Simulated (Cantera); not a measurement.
What does this Cantera script print?

```python
import numpy as np
import cantera as ct

gas_names = [...]  # 109 gases of nasa_gas.yaml made of C, Cl, H, Si
cond_names = """
    C(gr) C6H6(L) C7H8(L) C8H18(L),n-octa Si(cr) Si(L) SiC(b)
""".split()


# ... load() reads the species with a 1 bar reference pressure and builds the phases ...
atoms = {
    'CH3SiCl3': {'C': 1, 'H': 3, 'Si': 1, 'CL': 3},
    'C2H2': {'C': 2, 'H': 2},
    'H2': {'H': 2},
}
top_T = {'C(gr)': 4500, 'SiC(b)': 3050}  # K; cautious upper limits of use, not melting points


# ... equilibrate(T, P, feed) seeds the gas with the atoms and calls Mixture.equilibrate('TP', solver="vcs", rtol=1e-11, max_steps=5000) ...
results = []
P = 100000  # Pa
for T in [1373, 1448, 1523, 1598, 1673, 1748, 1823, 1898, 1973, 2048, 2123, 2198, 2273]:
    for m in [0.14, 0.21, 0.3, 0.44, 0.64, 0.92, 1.3]:
        feed = {'CH3SiCl3': 1, 'C2H2': m, 'H2': 140}  # mol
        mix = equilibrate(T, P, feed)
        results.append((T, P, feed, dict(zip(mix.species_names, mix.species_moles))))

for T, P, feed, n in results:
    print(f"{T:7g} {feed['C2H2']:10.4g}  " + (" + ".join(c for c in cond_names if n.get(c, 0) > 1e-12) or "gas only"))
```

It prints:

```
   1373       0.14  SiC(b)
   1373       0.21  SiC(b)
   1373        0.3  SiC(b)
   1373       0.44  C(gr) + SiC(b)
   1373       0.64  C(gr) + SiC(b)
   1373       0.92  C(gr) + SiC(b)
   1373        1.3  C(gr) + SiC(b)
   1448       0.14  SiC(b)
   1448       0.21  SiC(b)
   1448        0.3  C(gr) + SiC(b)
   1448       0.44  C(gr) + SiC(b)
   1448       0.64  C(gr) + SiC(b)
   1448       0.92  C(gr) + SiC(b)
   1448        1.3  C(gr) + SiC(b)
   1523       0.14  SiC(b)
   1523       0.21  C(gr) + SiC(b)
   1523        0.3  C(gr) + SiC(b)
   1523       0.44  C(gr) + SiC(b)
   1523       0.64  C(gr) + SiC(b)
   1523       0.92  C(gr) + SiC(b)
   1523        1.3  C(gr) + SiC(b)
   1598       0.14  C(gr) + SiC(b)
   1598       0.21  C(gr) + SiC(b)
   1598        0.3  C(gr) + SiC(b)
   1598       0.44  C(gr) + SiC(b)
   1598       0.64  C(gr) + SiC(b)
   1598       0.92  C(gr) + SiC(b)
   1598        1.3  C(gr) + SiC(b)
   1673       0.14  C(gr) + SiC(b)
   1673       0.21  C(gr) + SiC(b)
   1673        0.3  C(gr) + SiC(b)
   1673       0.44  C(gr) + SiC(b)
   1673       0.64  C(gr) + SiC(b)
   1673       0.92  C(gr) + SiC(b)
   1673        1.3  C(gr) + SiC(b)
   1748       0.14  C(gr) + SiC(b)
   1748       0.21  C(gr) + SiC(b)
   1748        0.3  C(gr) + SiC(b)
   1748       0.44  C(gr) + SiC(b)
   1748       0.64  C(gr) + SiC(b)
   1748       0.92  C(gr) + SiC(b)
   1748        1.3  C(gr) + SiC(b)
   1823       0.14  C(gr) + SiC(b)
   1823       0.21  C(gr) + SiC(b)
   1823        0.3  C(gr) + SiC(b)
   1823       0.44  C(gr) + SiC(b)
   1823       0.64  C(gr) + SiC(b)
   1823       0.92  C(gr) + SiC(b)
   1823        1.3  C(gr) + SiC(b)
   1898       0.14  C(gr) + SiC(b)
   1898       0.21  C(gr) + SiC(b)
   1898        0.3  C(gr) + SiC(b)
   1898       0.44  C(gr) + SiC(b)
   1898       0.64  C(gr) + SiC(b)
   1898       0.92  C(gr) + SiC(b)
   1898        1.3  C(gr) + SiC(b)
   1973       0.14  C(gr) + SiC(b)
   1973       0.21  C(gr) + SiC(b)
   1973        0.3  C(gr) + SiC(b)
   1973       0.44  C(gr) + SiC(b)
   1973       0.64  C(gr) + SiC(b)
   1973       0.92  C(gr) + SiC(b)
   1973        1.3  C(gr) + SiC(b)
   2048       0.14  SiC(b)
   2048       0.21  C(gr) + SiC(b)
   2048        0.3  C(gr) + SiC(b)
   2048       0.44  C(gr) + SiC(b)
   2048       0.64  C(gr) + SiC(b)
   2048       0.92  C(gr) + SiC(b)
   2048        1.3  C(gr) + SiC(b)
   2123       0.14  SiC(b)
   2123       0.21  SiC(b)
   2123        0.3  C(gr) + SiC(b)
   2123       0.44  C(gr) + SiC(b)
   2123       0.64  C(gr) + SiC(b)
   2123       0.92  C(gr) + SiC(b)
   2123        1.3  C(gr) + SiC(b)
   2198       0.14  SiC(b)
   2198       0.21  SiC(b)
   2198        0.3  SiC(b)
   2198       0.44  C(gr) + SiC(b)
   2198       0.64  C(gr) + SiC(b)
   2198       0.92  C(gr) + SiC(b)
   2198        1.3  C(gr) + SiC(b)
   2273       0.14  SiC(b)
   2273       0.21  SiC(b)
   2273        0.3  SiC(b)
   2273       0.44  SiC(b)
   2273       0.64  C(gr) + SiC(b)
   2273       0.92  C(gr) + SiC(b)
   2273        1.3  C(gr) + SiC(b)
```

Cantera equilibrium calculation (NASA polynomials, part measured and part estimated; ideal gas, pure solids and liquids). The feed counts by its element totals alone. The tables' values for SiCl3 are old estimates.
